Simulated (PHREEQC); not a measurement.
Part of a PHREEQC output (ion-association model, wateq4f.dat) (species under 1e-09 mol/kgw left out):

```
Initial solution 1.

-----------------------------Solution composition------------------------------

	Elements           Molality       Moles

	Cl                5.100e-04   5.100e-04
	F                 1.886e-03   1.886e-03
	Si                3.100e-05   3.100e-05

----------------------------Description of solution----------------------------

                                       pH  =   2.992      Charge balance
                                       pe  =   4.000
                        Activity of water  =   1.000
                 Ionic strength (mol/kgw)  =   1.057e-03
                       Mass of water (kg)  =   1.000e+00
                 Total alkalinity (eq/kg)  =  -2.396e-03
                       Temperature (°C)  =  52.00
                  Electrical balance (eq)  =  -5.870e-19
 Percent error, 100*(Cat-|An|)/(Cat+|An|)  =  -0.00
                               Iterations  =  10
                                  Total H  = 1.110150e+02
                                  Total O  = 5.550634e+01

----------------------------Distribution of species----------------------------

                                               Log       Log       Log    mole V
   Species          Molality    Activity  Molality  Activity     Gamma  cm³/mol

   H+              1.057e-03   1.019e-03    -2.976    -2.992    -0.016      0.00
   H2O             5.551e+01   9.999e-01     1.744    -0.000     0.000     18.25
Cl            5.100e-04
   Cl-             5.100e-04   4.906e-04    -3.292    -3.309    -0.017     (0)
F             1.886e-03
   HF              1.332e-03   1.332e-03    -2.875    -2.875     0.000     (0)
   F-              5.436e-04   5.230e-04    -3.265    -3.282    -0.017     (0)
   HF2-            3.154e-06   3.035e-06    -5.501    -5.518    -0.017     (0)
   H2F2            1.664e-06   1.665e-06    -5.779    -5.779     0.000     (0)
   SiF6-2          1.230e-07   1.056e-07    -6.910    -6.976    -0.066     (0)
Si            3.100e-05
   H4SiO4          3.088e-05   3.088e-05    -4.510    -4.510     0.000     (0)
   SiF6-2          1.230e-07   1.056e-07    -6.910    -6.976    -0.066     (0)

------------------------------Saturation indices-------------------------------

  Phase               SI** log IAP   log K(325 K,   1 atm)

  Chalcedony       -1.25     -4.51   -3.26  SiO2
  Cristobalite     -1.26     -4.51   -3.25  SiO2
  H2(g)           -13.98    -17.24   -3.26  H2
  H2O(g)           -0.87     -0.00    0.87  H2O
  O2(g)           -46.87    -49.91   -3.04  O2
  Quartz           -0.89     -4.51   -3.62  SiO2
  Silicagel        -1.76     -4.51   -2.75  SiO2
  SiO2(a)          -2.00     -4.51   -2.51  SiO2

**For a gas, SI = log10(fugacity). Fugacity = pressure * phi / 1 atm.
  For ideal gases, phi = 1.
```

Task: What share of the F does its main species hold, and what mean charge does dissolved F carry?

Result: HF holds 71 % of the F; over all its species the charge per F is -0.29.

This is a speciation only: nothing precipitates in the calculation. Complexes and solids missing from the database can't appear. Constants without temperature data keep their 25 °C values here. SiF6-2 is the database's only silicon fluoride. Rows of some solids may be left out of the saturation table. The pe isn't typed and stays at its default of 4, so the indices of metals, sulfur and redox gases mean little. Solids whose constants lack an enthalpy keep their 25 °C log K in the table.
